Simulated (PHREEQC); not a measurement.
Consider water at 45 °C with 0.058 mol/kgw NaOH, 5.3e-06 mol/kgw H4SiO4 and 0.59 mol/kgw Na2CO3. Closed to the air; pH follows from the charge balance.

The numbers come from PHREEQC with the ion-association model, phreeqc.dat.

Question: Give the saturation index SI = log(IAP/K) of Quartz (SiO2), Chalcedony (SiO2), SiO2(a) (SiO2), before anything precipitates. Which could form?

Answer: Quartz -4.35; Chalcedony -4.72; SiO2(a) -5.50. All of them are undersaturated. (pH 11.94.)

Caution: at this ionic strength the ion-association model is outside its range; a Pitzer model would be the better tool where its parameters exist. At this temperature some constants are extrapolated from 25 °C, and those without enthalpy data are left unchanged.
